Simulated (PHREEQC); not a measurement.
# Copper plating or etch bath: speciation

Consider water at 25 °C with 0.02 mol/kgw Cu(NO3)2 and 0.0047 mol/kgw H2SO4. Closed to the air; pH follows from the charge balance.

Computed with PHREEQC (ion-association model, wateq4f.dat).

Give the saturation index SI = log(IAP/K) of Chalcanthite (CuSO4:5H2O), Tenorite (CuO), before anything precipitates. Which could form?

Chalcanthite -2.46; Tenorite -5.42. All of them are undersaturated. (pH 2.14.)
